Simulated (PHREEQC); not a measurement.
Part of a PHREEQC output (ion-association model, phreeqc.dat) (species under 1e-09 mol/kgw left out):

```
Initial solution 1.

-----------------------------Solution composition------------------------------

	Elements           Molality       Moles

	F                 7.481e-02   7.481e-02
	N(-3)             8.100e-04   8.100e-04
	S(6)              2.900e-02   2.900e-02
	Si                3.200e-04   3.200e-04

----------------------------Description of solution----------------------------

                                       pH  =   1.434      Charge balance
                                       pe  =   4.000
    Specific Conductance (µS/cm,  10°C)  = 10504
                        Density (g/cm³)  =   1.00239
                               Volume (L)  =   1.00197
                        Activity of water  =   0.998
                 Ionic strength (mol/kgw)  =   5.601e-02
                       Mass of water (kg)  =   1.000e+00
                 Total alkalinity (eq/kg)  =  -1.320e-01
                       Temperature (°C)  =  10.00
                  Electrical balance (eq)  =  -2.071e-17
 Percent error, 100*(Cat-|An|)/(Cat+|An|)  =  -0.00
                               Iterations  =  18
                                  Total H  = 1.111464e+02
                                  Total O  = 5.562222e+01

----------------------------Distribution of species----------------------------

                                               Log       Log       Log    mole V
   Species          Molality    Activity  Molality  Activity     Gamma  cm³/mol

   H+              4.317e-02   3.679e-02    -1.365    -1.434    -0.070      0.00
   H2O             5.551e+01   9.975e-01     1.744    -0.001     0.000     18.02
F             7.481e-02
   HF              6.987e-02   7.078e-02    -1.156    -1.150     0.006     11.64
   F-              2.063e-03   1.666e-03    -2.686    -2.778    -0.093     -1.51
   HF2-            4.778e-04   3.911e-04    -3.321    -3.408    -0.087     21.25
   SiF6-2          3.200e-04   1.462e-04    -3.495    -3.835    -0.340     41.85
N(-3)         8.100e-04
   NH4+            7.591e-04   6.047e-04    -3.120    -3.218    -0.099     17.44
   NH4SO4-         5.086e-05   4.163e-05    -4.294    -4.381    -0.087     32.32
S(6)          2.900e-02
   HSO4-           1.720e-02   1.408e-02    -1.765    -1.851    -0.087     39.06
   SO4-2           1.175e-02   5.344e-03    -1.930    -2.272    -0.342     12.41
   NH4SO4-         5.086e-05   4.163e-05    -4.294    -4.381    -0.087     32.32
Si            3.200e-04
   SiF6-2          3.200e-04   1.462e-04    -3.495    -3.835    -0.340     41.85

------------------------------Saturation indices-------------------------------

  Phase               SI** log IAP   log K(283 K,   1 atm)

  Chalcedony       -8.51    -12.24   -3.73  SiO2
  H2(g)           -10.90    -13.95   -3.05  H2
  H2O(g)           -1.91     -0.00    1.91  H2O
  NH3(g)          -13.64    -11.51    2.13  NH3
  O2(g)           -66.81    -69.58   -2.77  O2
  Quartz           -8.03    -12.24   -4.21  SiO2
  SiO2(a)          -9.40    -12.24   -2.84  SiO2

**For a gas, SI = log10(fugacity). Fugacity = pressure * phi / 1 atm.
  For ideal gases, phi = 1.
```

What share of the F does its main species hold, and what mean charge does dissolved F carry?

HF holds 93 % of the F; over all its species the charge per F is -0.04.

Precipitation was switched off in this run. Complexes and solids missing from the database can't appear. At this temperature some constants are extrapolated from 25 °C, and those without enthalpy data are left unchanged. SiF6-2 is the database's only silicon fluoride. Rows of some solids may be left out of the saturation table. The pe isn't typed and stays at its default of 4, so the indices of metals, sulfur and redox gases mean little. Solids whose constants lack an enthalpy keep their 25 °C log K in the table.
